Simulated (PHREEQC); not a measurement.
0.11 mol of Quartz (SiO2) reacts with 1 kg of water at 80 °C by the database's rate law, with 1.5 m² per mol, salt factor 1. Oxygen is held at 0.21 atm. CO2 is held at log p = -0.5 (atm). Precipitation was switched off in this run.

Base run: PHREEQC, ion-association model, phreeqc.dat. Each further column changes one thing. The table gives dissolved Si (mol/kgw).

| time (s) | base | surface area ten times larger | temperature from 80 to 95 °C |
|---|---|---|---|
| 2500000 | 2.39e-6 | 2.34e-5 | 8.29e-6 |
| 5000000 | 4.76e-6 | 4.56e-5 | 1.65e-5 |
| 1.00e7 | 9.47e-6 | [?] | 3.26e-5 |
| 1.25e7 | 1.18e-5 | 0.000106 | 4.05e-5 |
| 1.50e7 | 1.41e-5 | 0.000125 | 4.83e-5 |
| 2.00e7 | 1.88e-5 | [?] | 6.37e-5 |
| 2.25e7 | 2.11e-5 | 0.000175 | 7.12e-5 |
| 2.75e7 | 2.56e-5 | 0.000205 | 8.60e-5 |
| 3.00e7 | 2.79e-5 | 0.000219 | 9.33e-5 |
| 3.25e7 | 3.01e-5 | [?] | 0.000101 |
| 3.75e7 | 3.46e-5 | 0.000257 | 0.000115 |
| 4.00e7 | 3.68e-5 | 0.000268 | 0.000122 |

Complete the blanks.


- 1.00e7, surface area ten times larger: 8.71e-5
- 2.00e7, surface area ten times larger: 0.000159
- 3.25e7, surface area ten times larger: 0.000232

At this temperature some constants are extrapolated from 25 °C, and those without enthalpy data are left unchanged.
